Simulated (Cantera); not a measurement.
Standard-state values (1 bar) from the NASA 1993 polynomials, evaluated with Cantera. Values are per mole of reaction as written; species without (g) are pure solids or liquids, kept so even where they would boil at 1 bar.

### Question
Between 873 and 1073 K, where is each reaction favourable under standard conditions?
- O2(g) + Si(g) → SiO2
- S + 3 SiO(g) → 3 Si(g) + SO3(g)

### Answer
- O2(g) + Si(g) → SiO2: ΔG° is -1073 kJ at 873 K and -1008 kJ at 1073 K; it stays negative (K > 1). ΔH° is -1352 kJ and ΔS° -320 J/K at 1073 K.
- S + 3 SiO(g) → 3 Si(g) + SO3(g): ΔG° is 1177 kJ at 873 K and 1160 kJ at 1073 K; it stays positive (K < 1). ΔH° is 1251 kJ and ΔS° 85 J/K at 1073 K.
